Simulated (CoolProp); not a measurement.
A single-stage vapour-compression cycle with CHF3 (R23): evaporating at 218.15 K (dew point), condensing at 245.15 K (bubble point), superheat 8 K, subcooling 2 K, compressor efficiency 0.9, no pressure losses. Each further row changes one setting.

The numbers come from the reference Helmholtz-energy equation of state, Penoncello 2003 in CoolProp.

| case | cooling COP | pressure ratio | discharge temperature (K) | refrigerating effect (kJ/kg) | volumetric capacity (kJ/m³) |
|---|---|---|---|---|---|
| as stated | 6.20 | 2.77 | 278.4 | 187 | 2970 |
| evaporating temperature 223.15 K | 7.96 | 2.25 | 272.8 | 189 | 3660 |
| condensing temperature 240.15 K | 7.83 | 2.34 | 269.1 | 195 | 3080 |
| subcooling 7 K | 6.44 | 2.77 | 278.4 | 195 | 3080 |
| superheat 18 K | 6.09 | 2.77 | 289.7 | 195 | 2910 |
| compressor efficiency 0.8 | 5.51 | 2.77 | 282.8 | 187 | 2970 |
